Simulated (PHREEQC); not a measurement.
Solution A (20 mmol/kgw CuCl2, 170 mmol/kgw H2SO4 and 4.2 mmol/kgw Na2SO4) is mixed with solution B (66 mmol/kgw ZnSO4, 0.054 mmol/kgw CuCl2, 78 mmol/kgw HCl and 8.8 mmol/kgw NaCl) at 50 °C; shares are by mass of water, 1 kg in all. Oxygen alone is held at its pressure in air (log pO2 = -0.68). CO2 from the air is kept out. Precipitation was switched off in this run.

Model: ion-association model, wateq4f.dat, run in PHREEQC.

| share of solution B | pH | Cu+2 (mol/kgw) | Zn+2 (mol/kgw) |
|---|---|---|---|
| 0 | 0.84 | 0.0146 | 0 |
| 0.1 | 0.87 | 0.0131 | 0.00455 |
| 0.2 | 0.91 | ? | ? |
| 0.35 | ? | 0.00923 | 0.0156 |
| 0.45 | 1.02 | 0.00775 | 0.0199 |
| 0.55 | 1.07 | ? | 0.0241 |
| 0.65 | ? | ? | 0.0283 |
| 0.8 | ? | ? | 0.0344 |
| 0.9 | 1.34 | 0.00138 | 0.0385 |
| 1 | 1.46 | 3.62e-5 | 0.0424 |

Problem. Fill in the missing entries.

Solution. 
- 0.2, Cu+2 (mol/kgw): 0.0115
- 0.2, Zn+2 (mol/kgw): 0.00903
- 0.35, pH: 0.97
- 0.55, Cu+2 (mol/kgw): 0.00629
- 0.65, pH: 1.13
- 0.65, Cu+2 (mol/kgw): 0.00486
- 0.8, pH: 1.24
- 0.8, Cu+2 (mol/kgw): 0.00276

Complexes and solids missing from the database can't appear. At this temperature some constants are extrapolated from 25 °C, and those without enthalpy data are left unchanged.
